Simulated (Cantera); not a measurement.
What does this Cantera script print?

```python
import numpy as np
import cantera as ct

gas_names = """
    NF3 N2
""".split()
cond_names = """
    Ca(a) Ca(b) Ca(L) CaF2(a) CaF2(b) CaF2(L)
""".split()


# ... load() reads the species with a 1 bar reference pressure and builds the phases ...
species = {s.name: s for s in load("nasa_gas.yaml", gas_names) + load("nasa_condensed.yaml", cond_names)}
# Each term lists the table entries of one substance; the one whose range holds T is used.
reactions = {
    '3 Ca + 2 NF3(g) = N2(g) + 3 CaF2':
        [(-3, ['Ca(a)', 'Ca(b)', 'Ca(L)']), (-2, ['NF3']), (1, ['N2']), (3, ['CaF2(a)', 'CaF2(b)', 'CaF2(L)'])],
}


def pick(names, T):
    return next(species[n] for n in names if species[n].thermo.min_temp <= T <= species[n].thermo.max_temp)


results = []
for label, terms in reactions.items():
    print(label)
    print("     T/K   dH/kJ  dS/(J/K)   dG/kJ   log10 K")
    for T in [948, 1048, 1148, 1248, 1348, 1448]:
        used = [(nu, pick(names, T)) for nu, names in terms]
        dH = sum(nu * s.thermo.h(T) for nu, s in used) / 1e6
        dS = sum(nu * s.thermo.s(T) for nu, s in used) / 1e3
        dG = dH - T * dS / 1e3
        logK = -dG * 1e6 / (ct.gas_constant * T * np.log(10))
        results.append((label, T, dH, dS, dG, logK, [s.name for _, s in used]))
        print(f"{T:8g} {dH:8.1f} {dS:8.1f} {dG:8.1f} {logK:8.2f}")
```

Result:

```
3 Ca + 2 NF3(g) = N2(g) + 3 CaF2
     T/K   dH/kJ  dS/(J/K)   dG/kJ   log10 K
     948  -3392.5   -210.4  -3193.0   175.93
    1048  -3388.0   -205.9  -3172.2   158.11
    1148  -3409.2   -224.8  -3151.1   143.37
    1248  -3404.6   -221.0  -3128.8   130.95
    1348  -3399.1   -216.8  -3106.9   120.39
    1448  -3377.0   -201.2  -3085.7   111.31
```

Standard-state values (1 bar) from the NASA 1993 polynomials, evaluated with Cantera. Condensed species are held in their standard states even where they would react or evaporate.
